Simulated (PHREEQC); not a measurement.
Part of a PHREEQC output (ion-association model, phreeqc.dat) (species under 1e-09 mol/kgw left out):

```
Initial solution 1.

-----------------------------Solution composition------------------------------

	Elements           Molality       Moles

	Cl                7.500e-02   7.500e-02
	Cu(2)             8.200e-02   8.200e-02
	Fe(3)             2.500e-02   2.500e-02
	N(5)              1.640e-01   1.640e-01
	S(6)              2.200e-02   2.200e-02

----------------------------Description of solution----------------------------

                                       pH  =   1.511      Charge balance
                                       pe  =   4.000
    Specific Conductance (µS/cm,  20°C)  = 24811
                        Density (g/cm³)  =   1.01533
                               Volume (L)  =   1.00618
                        Activity of water  =   0.993
                 Ionic strength (mol/kgw)  =   3.520e-01
                       Mass of water (kg)  =   1.000e+00
                 Total alkalinity (eq/kg)  =  -9.400e-02
                       Temperature (°C)  =  20.00
                  Electrical balance (eq)  =  -9.099e-16
 Percent error, 100*(Cat-|An|)/(Cat+|An|)  =  -0.00
                               Iterations  =  12
                                  Total H  = 1.110578e+02
                                  Total O  = 5.608691e+01

----------------------------Distribution of species----------------------------

                                               Log       Log       Log    mole V
   Species          Molality    Activity  Molality  Activity     Gamma  cm³/mol

   H+              3.961e-02   3.081e-02    -1.402    -1.511    -0.109      0.00
   H2O             5.551e+01   9.935e-01     1.744    -0.003     0.000     18.05
Cl            7.500e-02
   Cl-             6.729e-02   4.550e-02    -1.172    -1.342    -0.170     18.41
   FeCl+2          3.977e-03   9.794e-04    -2.400    -3.009    -0.609     (0)
   CuCl+           2.979e-03   2.019e-03    -2.526    -2.695    -0.169      2.74
   FeCl2+          3.320e-04   2.339e-04    -3.479    -3.631    -0.152     (0)
   CuCl2           4.307e-05   4.671e-05    -4.366    -4.331     0.035     24.79
   FeCl3           9.814e-07   1.064e-06    -6.008    -5.973     0.035     (0)
   CuCl3-          1.016e-08   6.891e-09    -7.993    -8.162    -0.169     (0)
Cu(2)         8.200e-02
   Cu+2            7.574e-02   2.115e-02    -1.121    -1.675    -0.554    -25.58
   CuSO4           3.238e-03   3.511e-03    -2.490    -2.455     0.035     12.42
   CuCl+           2.979e-03   2.019e-03    -2.526    -2.695    -0.169      2.74
   CuCl2           4.307e-05   4.671e-05    -4.366    -4.331     0.035     24.79
   CuCl3-          1.016e-08   6.891e-09    -7.993    -8.162    -0.169     (0)
   CuOH+           1.006e-08   6.820e-09    -7.997    -8.166    -0.169     (0)
Fe(3)         2.500e-02
   FeSO4+          9.809e-03   6.910e-03    -2.008    -2.161    -0.152     (0)
   Fe+3            8.036e-03   8.374e-04    -2.095    -3.077    -0.982     (0)
   FeCl+2          3.977e-03   9.794e-04    -2.400    -3.009    -0.609     (0)
   FeHSO4+2        1.987e-03   5.734e-04    -2.702    -3.242    -0.540     (0)
   FeOH+2          5.248e-04   1.292e-04    -3.280    -3.889    -0.609     (0)
   FeCl2+          3.320e-04   2.339e-04    -3.479    -3.631    -0.152     (0)
   Fe(SO4)2-       1.703e-04   1.248e-04    -3.769    -3.904    -0.135     (0)
   Fe2(OH)2+4      7.995e-05   5.547e-07    -4.097    -6.256    -2.159     (0)
   Fe(OH)2+        1.594e-06   1.138e-06    -5.798    -5.944    -0.146     (0)
   FeCl3           9.814e-07   1.064e-06    -6.008    -5.973     0.035     (0)
   Fe3(OH)4+5      4.977e-07   2.108e-10    -6.303    -9.676    -3.373     (0)
N(5)          1.640e-01
   NO3-            1.640e-01   1.060e-01    -0.785    -0.975    -0.190     29.53
S(6)          2.200e-02
   FeSO4+          9.809e-03   6.910e-03    -2.008    -2.161    -0.152     (0)
   SO4-2           3.533e-03   8.422e-04    -2.452    -3.075    -0.623     15.82
   CuSO4           3.238e-03   3.511e-03    -2.490    -2.455     0.035     12.42
   HSO4-           3.093e-03   2.267e-03    -2.510    -2.645    -0.135     40.39
   FeHSO4+2        1.987e-03   5.734e-04    -2.702    -3.242    -0.540     (0)
   Fe(SO4)2-       1.703e-04   1.248e-04    -3.769    -3.904    -0.135     (0)

------------------------------Saturation indices-------------------------------

  Phase               SI** log IAP   log K(293 K,   1 atm)

  Fe(OH)3(a)       -3.44      1.45    4.89  Fe(OH)3
  Goethite          2.27      1.45   -0.82  FeOOH
  H2(g)           -11.06    -14.15   -3.09  H2
  H2O(g)           -1.64     -0.00    1.63  H2O
  Hematite          6.53      2.91   -3.62  Fe2O3
  O2(g)           -62.87    -65.73   -2.85  O2

**For a gas, SI = log10(fugacity). Fugacity = pressure * phi / 1 atm.
  For ideal gases, phi = 1.
```

Q: What share of the Cu does its main species hold, and what mean charge does dissolved Cu carry?

A: Cu+2 holds 92 % of the Cu; over all its species the charge per Cu is 1.88.

No solid was allowed to form. The solution is supersaturated, for example in Hematite (slow to form), Goethite (slow to form), so a real one may precipitate; this is no full list. Rows of some solids may be left out of the saturation table. The pe isn't typed and stays at its default of 4, so the indices of metals, sulfur and redox gases mean little. The printed conductance leaves out ions that have no diffusion coefficient in the database.
